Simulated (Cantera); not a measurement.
A closed system holds: 1 mol C₂H₅OH, 0.68 mol H₂O, 7.3 mol N₂, equilibrated at 1298 K and 0.133 bar.

These are equilibrium values from Cantera (NASA tables, ideal gas, pure condensed phases), not measurements of a reactor. Candidate condensed phases: C, C₆H₆, C₇H₈, C₈H₁₈, H₂O; 136 gas species. The numbers say what is thermodynamically allowed, not how fast it happens.

What is the equilibrium state?


```json
{
  "x(N₂)": "0.577",
  "x(H₂)": "0.290",
  "x(CO)": "0.133",
  "x(CH₄)": "8.96e-5",
  "x(HCN)": "8.31e-5",
  "x(H₂O)": "4.77e-5",
  "x(CO₂)": "1.24e-5",
  "x(NH₃)": "1.98e-6",
  "x(H)": "1.58e-6",
  "n(C(graphite))": "0.319 mol",
  "gas_amount": "12.66 mol"
}
```
